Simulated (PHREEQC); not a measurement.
Part of a PHREEQC output (ion-association model, phreeqc.dat) (species under 1e-09 mol/kgw left out):

```
Initial solution 1.

-----------------------------Solution composition------------------------------

	Elements           Molality       Moles

	Cl                5.800e-02   5.800e-02
	Cu(2)             2.900e-02   2.900e-02

----------------------------Description of solution----------------------------

                                       pH  =   4.139      Charge balance
                                       pe  =   4.000
    Specific Conductance (µS/cm,  60°C)  = 9765
                        Density (g/cm³)  =   0.98671
                               Volume (L)  =   1.01742
                        Activity of water  =   0.999
                 Ionic strength (mol/kgw)  =   7.449e-02
                       Mass of water (kg)  =   1.000e+00
                 Total alkalinity (eq/kg)  =  -9.667e-16
                       Temperature (°C)  =  60.00
                  Electrical balance (eq)  =  -8.136e-14
 Percent error, 100*(Cat-|An|)/(Cat+|An|)  =  -0.00
                               Iterations  =   7
                                  Total H  = 1.110126e+02
                                  Total O  = 5.550630e+01

----------------------------Distribution of species----------------------------

                                               Log       Log       Log    mole V
   Species          Molality    Activity  Molality  Activity     Gamma  cm³/mol

   H+              8.756e-05   7.253e-05    -4.058    -4.139    -0.082      0.00
   OH-             1.724e-09   1.329e-09    -8.763    -8.876    -0.113     -3.56
   H2O             5.551e+01   9.986e-01     1.744    -0.001     0.000     18.32
Cl            5.800e-02
   Cl-             5.170e-02   4.007e-02    -1.287    -1.397    -0.111     18.36
   CuCl+           6.025e-03   4.686e-03    -2.220    -2.329    -0.109     -5.02
   CuCl2           1.391e-04   1.415e-04    -3.857    -3.849     0.007     58.02
   CuCl3-          4.505e-08   3.504e-08    -7.346    -7.455    -0.109     (0)
Cu(2)         2.900e-02
   Cu+2            2.275e-02   9.373e-03    -1.643    -2.028    -0.385    -26.65
   CuCl+           6.025e-03   4.686e-03    -2.220    -2.329    -0.109     -5.02
   CuCl2           1.391e-04   1.415e-04    -3.857    -3.849     0.007     58.02
   Cu2(OH)2+2      4.291e-05   1.634e-05    -4.367    -4.787    -0.419     (0)
   CuOH+           1.659e-06   1.291e-06    -5.780    -5.889    -0.109     (0)
   CuCl3-          4.505e-08   3.504e-08    -7.346    -7.455    -0.109     (0)
   Cu(OH)2         3.649e-08   3.712e-08    -7.438    -7.430     0.007     (0)

------------------------------Saturation indices-------------------------------

  Phase               SI** log IAP   log K(333 K,   1 atm)

  H2(g)           -16.43    -19.56   -3.14  H2
  H2O(g)           -0.71     -0.00    0.71  H2O
  O2(g)           -40.08    -43.14   -3.06  O2

**For a gas, SI = log10(fugacity). Fugacity = pressure * phi / 1 atm.
  For ideal gases, phi = 1.
```

Problem. What share of the Cl does its main species hold, and what mean charge does dissolved Cl carry?

Solution. Cl- holds 89 % of the Cl; over all its species the charge per Cl is -0.79.

This is a speciation only: nothing precipitates in the calculation. Away from 25 °C the constants follow the database's enthalpies or fits; those with neither stay at their 25 °C values. Rows of some solids may be left out of the saturation table. The pe isn't typed and stays at its default of 4, so the indices of metals, sulfur and redox gases mean little. The printed conductance leaves out ions that have no diffusion coefficient in the database. Solids whose constants lack an enthalpy keep their 25 °C log K in the table.
